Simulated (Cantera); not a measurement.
A Cantera script and what it prints.

```python
import numpy as np
import cantera as ct

gas_names = """
    H TiCL3 HCL H2
""".split()
cond_names = """
    Ti(a) Ti(b) Ti(L) TiCL3(s) TiCL2(s)
""".split()


# ... load() reads the species with a 1 bar reference pressure and builds the phases ...
species = {s.name: s for s in load("nasa_gas.yaml", gas_names) + load("nasa_condensed.yaml", cond_names)}
# Each term lists the table entries of one substance; the one whose range holds T is used.
reactions = {
    '3 H(g) + TiCl3(g) = 3 HCl(g) + Ti':
        [(-3, ['H']), (-1, ['TiCL3']), (3, ['HCL']), (1, ['Ti(a)', 'Ti(b)', 'Ti(L)'])],
    '2 TiCl3 + H2(g) = 2 HCl(g) + 2 TiCl2':
        [(-2, ['TiCL3(s)']), (-1, ['H2']), (2, ['HCL']), (2, ['TiCL2(s)'])],
}


def pick(names, T):
    return next(species[n] for n in names if species[n].thermo.min_temp <= T <= species[n].thermo.max_temp)


results = []
for label, terms in reactions.items():
    print(label)
    print("     T/K   dH/kJ  dS/(J/K)   dG/kJ   log10 K")
    for T in [300, 423, 473, 523, 573, 623, 673, 723, 773, 823, 873]:
        used = [(nu, pick(names, T)) for nu, names in terms]
        dH = sum(nu * s.thermo.h(T) for nu, s in used) / 1e6
        dS = sum(nu * s.thermo.s(T) for nu, s in used) / 1e3
        dG = dH - T * dS / 1e3
        logK = -dG * 1e6 / (ct.gas_constant * T * np.log(10))
        results.append((label, T, dH, dS, dG, logK, [s.name for _, s in used]))
        print(f"{T:8g} {dH:8.1f} {dS:8.1f} {dG:8.1f} {logK:8.2f}")
```

It prints:

```
3 H(g) + TiCl3(g) = 3 HCl(g) + Ti
     T/K   dH/kJ  dS/(J/K)   dG/kJ   log10 K
     300   -391.6    -69.7   -370.7    64.55
     423   -394.8    -78.4   -361.6    44.65
     473   -396.2    -81.5   -357.6    39.49
     523   -397.6    -84.4   -353.4    35.30
     573   -399.0    -87.0   -349.2    31.83
     623   -400.5    -89.4   -344.7    28.90
     673   -401.9    -91.6   -340.2    26.40
     723   -403.2    -93.6   -335.6    24.24
     773   -404.6    -95.4   -330.9    22.36
     823   -405.8    -97.0   -326.0    20.69
     873   -407.1    -98.4   -321.2    19.22
2 TiCl3 + H2(g) = 2 HCl(g) + 2 TiCl2
     T/K   dH/kJ  dS/(J/K)   dG/kJ   log10 K
     300    227.9    138.1    186.4   -32.46
     423    225.0    130.1    170.0   -20.99
     473    224.0    127.8    163.5   -18.06
     523    223.0    125.9    157.2   -15.70
     573    222.1    124.2    150.9   -13.76
     623    221.3    122.8    144.8   -12.14
     673    220.4    121.5    138.7   -10.76
     723    219.7    120.4    132.6    -9.58
     773    219.0    119.5    126.6    -8.56
     823    218.3    118.6    120.7    -7.66
     873    217.7    117.9    114.7    -6.87
```

Cantera with NASA thermochemical tables; ideal gases at 1 bar, condensed phases pure. Condensed species are held in their standard states even where they would react or evaporate.
